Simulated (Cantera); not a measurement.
A closed system holds: 1 mol CH3SiCl3, 0.043 mol HCl, a varied amount of H2, equilibrated at 0.140 bar.

These are equilibrium values from Cantera (NASA tables, ideal gas, pure condensed phases), not measurements of a reactor. Candidate condensed phases: C, C6H6, C7H8, C8H18, Si, SiC; 109 gas species. The feed counts by its element totals alone. The tables' values for SiCl3 are old estimates. Kinetics and transport are ignored.

Question: What condenses at these points (T in K, n(H2) in mol): (2200, 1200); (2050, 420); (2350, 1600); (2275, 190); (1600, 1600)?

Answer: 
```json
[
 {"T (K)": "2200", "n(H2) in mol": "1200", "condensed phases": "gas only", "Si condensed (%)": "0.0"},
 {"T (K)": "2050", "n(H2) in mol": "420", "condensed phases": "SiC", "Si condensed (%)": "90.8"},
 {"T (K)": "2350", "n(H2) in mol": "1600", "condensed phases": "gas only", "Si condensed (%)": "0.0"},
 {"T (K)": "2275", "n(H2) in mol": "190", "condensed phases": "SiC", "Si condensed (%)": "58.1"},
 {"T (K)": "1600", "n(H2) in mol": "1600", "condensed phases": "SiC", "Si condensed (%)": "98.9"}
]
```
